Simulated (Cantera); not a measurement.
A Cantera script and what it prints.

```python
import numpy as np
import cantera as ct

gas_names = """
    AL ALH ALO ALOH ALO2 ALO2H AL2 AL2O AL2O2 H HALO HO2 H2 H2O H2O2 O OH O2 O3
""".split()
cond_names = """
    AL(cr) AL(L) AL2O3(a) AL2O3(L) H2O(s) H2O(L)
""".split()


def load(file, names, dense=False):
    # The tables refer to 1 bar. Condensed volumes are neglected.
    table = {s.name: s for s in ct.Species.list_from_file(file)}
    out = []
    for n in names:
        d = dict(table[n].input_data)
        d["thermo"] = dict(d["thermo"], **{"reference-pressure": 1e5})
        if dense:
            d["equation-of-state"] = {"model": "constant-volume", "density": "1e6 g/cm^3"}
        out.append(ct.Species.from_dict(d))
    return out


gas = ct.Solution(thermo="ideal-gas", species=load("nasa_gas.yaml", gas_names))
cond = {s.name: ct.Solution(thermo="fixed-stoichiometry", species=[s], name=s.name)
        for s in load("nasa_condensed.yaml", cond_names, dense=True)}
atoms = {
    'Al': {'AL': 1},
    'O2': {'O': 2},
    'H2': {'H': 2},
}
top_T = {}  # K; cautious upper limits of use, not melting points


def equilibrate(T, P, feed):
    n = {}
    for name, mol in feed.items():
        for a, k in atoms[name].items():
            n[a] = n.get(a, 0.0) + k * mol
    gas.TPX = T, P, n
    mass = sum(n.values()) * gas.mean_molecular_weight
    gas.equilibrate("TP")
    valid = [c for c in cond.values() if c.min_temp <= T <= top_T.get(c.name, c.max_temp)]
    mix = ct.Mixture([(gas, mass / gas.mean_molecular_weight)] + [(c, 0.0) for c in valid])
    mix.T, mix.P = T, P
    mix.equilibrate("TP", solver="vcs", rtol=1e-11, max_steps=5000)
    return mix


results = []
feed = {'Al': 1, 'O2': 2.1, 'H2': 310}  # mol
for P in [10, 37, 140, 520, 1900, 7200, 27000, 100000]:
    for T in [1223, 1323, 1423, 1523, 1623, 1723, 1823, 1923, 2023, 2123, 2223]:
        mix = equilibrate(T, P, feed)
        results.append((T, P, feed, dict(zip(mix.species_names, mix.species_moles))))

for T, P, feed, n in results:
    print(f"{T:7g} {P:10.4g}  " + (" + ".join(c for c in cond_names if n.get(c, 0) > 1e-12) or "gas only"))
```

Result:

```
   1223         10  AL2O3(a)
   1323         10  AL2O3(a)
   1423         10  AL2O3(a)
   1523         10  AL2O3(a)
   1623         10  AL2O3(a)
   1723         10  AL2O3(a)
   1823         10  AL2O3(a)
   1923         10  AL2O3(a)
   2023         10  AL2O3(a)
   2123         10  gas only
   2223         10  gas only
   1223         37  AL2O3(a)
   1323         37  AL2O3(a)
   1423         37  AL2O3(a)
   1523         37  AL2O3(a)
   1623         37  AL2O3(a)
   1723         37  AL2O3(a)
   1823         37  AL2O3(a)
   1923         37  AL2O3(a)
   2023         37  AL2O3(a)
   2123         37  AL2O3(a)
   2223         37  gas only
   1223        140  AL2O3(a)
   1323        140  AL2O3(a)
   1423        140  AL2O3(a)
   1523        140  AL2O3(a)
   1623        140  AL2O3(a)
   1723        140  AL2O3(a)
   1823        140  AL2O3(a)
   1923        140  AL2O3(a)
   2023        140  AL2O3(a)
   2123        140  AL2O3(a)
   2223        140  AL2O3(a)
   1223        520  AL2O3(a)
   1323        520  AL2O3(a)
   1423        520  AL2O3(a)
   1523        520  AL2O3(a)
   1623        520  AL2O3(a)
   1723        520  AL2O3(a)
   1823        520  AL2O3(a)
   1923        520  AL2O3(a)
   2023        520  AL2O3(a)
   2123        520  AL2O3(a)
   2223        520  AL2O3(a)
   1223       1900  AL2O3(a)
   1323       1900  AL2O3(a)
   1423       1900  AL2O3(a)
   1523       1900  AL2O3(a)
   1623       1900  AL2O3(a)
   1723       1900  AL2O3(a)
   1823       1900  AL2O3(a)
   1923       1900  AL2O3(a)
   2023       1900  AL2O3(a)
   2123       1900  AL2O3(a)
   2223       1900  AL2O3(a)
   1223       7200  AL2O3(a)
   1323       7200  AL2O3(a)
   1423       7200  AL2O3(a)
   1523       7200  AL2O3(a)
   1623       7200  AL2O3(a)
   1723       7200  AL2O3(a)
   1823       7200  AL2O3(a)
   1923       7200  AL2O3(a)
   2023       7200  AL2O3(a)
   2123       7200  AL2O3(a)
   2223       7200  AL2O3(a)
   1223    2.7e+04  AL2O3(a)
   1323    2.7e+04  AL2O3(a)
   1423    2.7e+04  AL2O3(a)
   1523    2.7e+04  AL2O3(a)
   1623    2.7e+04  AL2O3(a)
   1723    2.7e+04  AL2O3(a)
   1823    2.7e+04  AL2O3(a)
   1923    2.7e+04  AL2O3(a)
   2023    2.7e+04  AL2O3(a)
   2123    2.7e+04  AL2O3(a)
   2223    2.7e+04  AL2O3(a)
   1223      1e+05  AL2O3(a)
   1323      1e+05  AL2O3(a)
   1423      1e+05  AL2O3(a)
   1523      1e+05  AL2O3(a)
   1623      1e+05  AL2O3(a)
   1723      1e+05  AL2O3(a)
   1823      1e+05  AL2O3(a)
   1923      1e+05  AL2O3(a)
   2023      1e+05  AL2O3(a)
   2123      1e+05  AL2O3(a)
   2223      1e+05  AL2O3(a)
```

Cantera equilibrium calculation (NASA polynomials, part measured and part estimated; ideal gas, pure solids and liquids).
